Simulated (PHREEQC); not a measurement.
PHREEQC input (ion-association model, wateq4f.dat):

```
SOLUTION 1
  temp 25
  units mg/L
  pH 1.91
  pe 9.7
  Na 69.7
  K 149
  Ca 46.8
  Mg 38.1
  Cl 125
  S(6) 1590 as SO4
  Cu(2) 3.1
END
```

Output (species under 1e-08 mol/kgw left out):

```
Initial solution 1.

-----------------------------Solution composition------------------------------

	Elements           Molality       Moles

	Ca                1.170e-03   1.170e-03
	Cl                3.533e-03   3.533e-03
	Cu(2)             4.888e-05   4.888e-05
	K                 3.818e-03   3.818e-03
	Mg                1.570e-03   1.570e-03
	Na                3.038e-03   3.038e-03
	S(6)              1.659e-02   1.659e-02

----------------------------Description of solution----------------------------

                                       pH  =   1.910
                                       pe  =   9.700
                        Activity of water  =   0.999
                 Ionic strength (mol/kgw)  =   3.722e-02
                       Mass of water (kg)  =   1.000e+00
                 Total alkalinity (eq/kg)  =  -2.068e-02
                       Temperature (°C)  =  25.00
                  Electrical balance (eq)  =  -3.589e-03
 Percent error, 100*(Cat-|An|)/(Cat+|An|)  =  -6.80
                               Iterations  =   5
                                  Total H  = 1.110331e+02
                                  Total O  = 5.557256e+01

----------------------------Distribution of species----------------------------

                                               Log       Log       Log    mole V
   Species          Molality    Activity  Molality  Activity     Gamma  cm³/mol

   H+              1.421e-02   1.230e-02    -1.847    -1.910    -0.063      0.00
   H2O             5.551e+01   9.993e-01     1.744    -0.000     0.000     18.07
Ca            1.170e-03
   Ca+2            7.830e-04   3.990e-04    -3.106    -3.399    -0.293     (0)
   CaSO4           3.562e-04   3.592e-04    -3.448    -3.445     0.004     (0)
   CaHSO4+         3.090e-05   2.589e-05    -4.510    -4.587    -0.077     (0)
Cl            3.533e-03
   Cl-             3.533e-03   2.939e-03    -2.452    -2.532    -0.080     (0)
   CuCl+           1.625e-07   1.356e-07    -6.789    -6.868    -0.078     (0)
Cu(2)         4.888e-05
   Cu+2            3.306e-05   1.715e-05    -4.481    -4.766    -0.285     (0)
   CuSO4           1.566e-05   1.579e-05    -4.805    -4.802     0.004     (0)
   CuCl+           1.625e-07   1.356e-07    -6.789    -6.868    -0.078     (0)
K             3.818e-03
   K+              3.703e-03   3.080e-03    -2.431    -2.511    -0.080     (0)
   KSO4-           1.156e-04   9.764e-05    -3.937    -4.010    -0.073     (0)
Mg            1.570e-03
   Mg+2            1.017e-03   5.281e-04    -2.993    -3.277    -0.284     (0)
   MgSO4           5.538e-04   5.585e-04    -3.257    -3.253     0.004     (0)
Na            3.038e-03
   Na+             2.971e-03   2.496e-03    -2.527    -2.603    -0.076     (0)
   NaSO4-          6.681e-05   5.644e-05    -4.175    -4.248    -0.073     (0)
S(6)          1.659e-02
   SO4-2           9.009e-03   4.512e-03    -2.045    -2.346    -0.300     (0)
   HSO4-           6.437e-03   5.396e-03    -2.191    -2.268    -0.077     (0)
   MgSO4           5.538e-04   5.585e-04    -3.257    -3.253     0.004     (0)
   CaSO4           3.562e-04   3.592e-04    -3.448    -3.445     0.004     (0)
   KSO4-           1.156e-04   9.764e-05    -3.937    -4.010    -0.073     (0)
   NaSO4-          6.681e-05   5.644e-05    -4.175    -4.248    -0.073     (0)
   CaHSO4+         3.090e-05   2.589e-05    -4.510    -4.587    -0.077     (0)
   CuSO4           1.566e-05   1.579e-05    -4.805    -4.802     0.004     (0)

------------------------------Saturation indices-------------------------------

  Phase               SI** log IAP   log K(298 K,   1 atm)

  Antlerite       -17.29     -9.00    8.29  Cu3(OH)4SO4
  Atacamite       -13.67     -6.33    7.34  Cu2(OH)3Cl
  Brochantite     -25.29     -9.95   15.34  Cu4(OH)6SO4
  Brucite         -16.30      0.54   16.84  Mg(OH)2
  Chalcanthite     -4.47     -7.11   -2.64  CuSO4:5H2O
  Cu(OH)2          -9.59     -0.95    8.64  Cu(OH)2
  CuOCuSO4        -19.59     -8.06   11.53  CuO:CuSO4
  CuSO4           -10.12     -7.11    3.01  CuSO4
  Epsomite         -3.49     -5.63   -2.14  MgSO4:7H2O
  Gypsum           -1.16     -5.75   -4.58  CaSO4:2H2O
  H2(g)           -23.22    -26.37   -3.15  H2
  H2O(g)           -1.51     -0.00    1.51  H2O
  Halite           -6.72     -5.13    1.58  NaCl
  Langite         -26.74     -9.95   16.79  Cu4(OH)6SO4:H2O
  Melanothallite  -13.56     -9.83    3.73  CuCl2
  Mirabilite       -6.44     -7.55   -1.11  Na2SO4:10H2O
  O2(g)           -36.75    -39.64   -2.89  O2
  Portlandite     -22.38      0.42   22.80  Ca(OH)2
  Tenorite         -8.57     -0.95    7.62  CuO
  Thenardite       -7.37     -7.55   -0.18  Na2SO4

**For a gas, SI = log10(fugacity). Fugacity = pressure * phi / 1 atm.
  For ideal gases, phi = 1.
```

This is a speciation only: nothing precipitates in the calculation. Species that the database lacks are ignored. Rows of some solids may be left out of the saturation table.
